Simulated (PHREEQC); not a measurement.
Part of a PHREEQC output (ion-association model, phreeqc.dat) (species under 1e-09 mol/kgw left out):

```
Initial solution 1.

-----------------------------Solution composition------------------------------

	Elements           Molality       Moles

	Cl                2.823e-01   2.823e-01
	Cu(2)             2.100e-02   2.100e-02
	Na                2.700e-04   2.700e-04

----------------------------Description of solution----------------------------

                                       pH  =   0.725      Charge balance
                                       pe  =   4.000
    Specific Conductance (µS/cm,  20°C)  = 72000
                        Density (g/cm³)  =   1.00508
                               Volume (L)  =   1.00648
                        Activity of water  =   0.991
                 Ionic strength (mol/kgw)  =   2.966e-01
                       Mass of water (kg)  =   1.000e+00
                 Total alkalinity (eq/kg)  =  -2.400e-01
                       Temperature (°C)  =  20.00
                  Electrical balance (eq)  =   8.223e-15
 Percent error, 100*(Cat-|An|)/(Cat+|An|)  =   0.00
                               Iterations  =   8
                                  Total H  = 1.112524e+02
                                  Total O  = 5.550622e+01

----------------------------Distribution of species----------------------------

                                               Log       Log       Log    mole V
   Species          Molality    Activity  Molality  Activity     Gamma  cm³/mol

   H+              2.400e-01   1.882e-01    -0.620    -0.725    -0.106      0.00
   H2O             5.551e+01   9.908e-01     1.744    -0.004     0.000     18.05
Cl            2.823e-01
   Cl-             2.788e-01   1.920e-01    -0.555    -0.717    -0.162     18.36
   CuCl+           3.043e-03   2.102e-03    -2.517    -2.677    -0.161      2.65
   CuCl2           1.916e-04   2.051e-04    -3.718    -3.688     0.030     24.79
   CuCl3-          1.849e-07   1.277e-07    -6.733    -6.894    -0.161     (0)
Cu(2)         2.100e-02
   Cu+2            1.776e-02   5.218e-03    -1.750    -2.282    -0.532    -25.63
   CuCl+           3.043e-03   2.102e-03    -2.517    -2.677    -0.161      2.65
   CuCl2           1.916e-04   2.051e-04    -3.718    -3.688     0.030     24.79
   CuCl3-          1.849e-07   1.277e-07    -6.733    -6.894    -0.161     (0)
Na            2.700e-04
   Na+             2.700e-04   1.978e-04    -3.569    -3.704    -0.135     -1.08

------------------------------Saturation indices-------------------------------

  Phase               SI** log IAP   log K(293 K,   1 atm)

  H2(g)            -9.49    -12.58   -3.09  H2
  H2O(g)           -1.64     -0.00    1.63  H2O
  Halite           -5.99     -4.42    1.57  NaCl
  O2(g)           -66.02    -68.87   -2.85  O2

**For a gas, SI = log10(fugacity). Fugacity = pressure * phi / 1 atm.
  For ideal gases, phi = 1.
```

Problem. What share of the Cl does its main species hold, and what mean charge does dissolved Cl carry?

Solution. Cl- holds 99 % of the Cl; over all its species the charge per Cl is -0.98.

Precipitation was switched off in this run. Rows of some solids may be left out of the saturation table. The pe isn't typed and stays at its default of 4, so the indices of metals, sulfur and redox gases mean little.
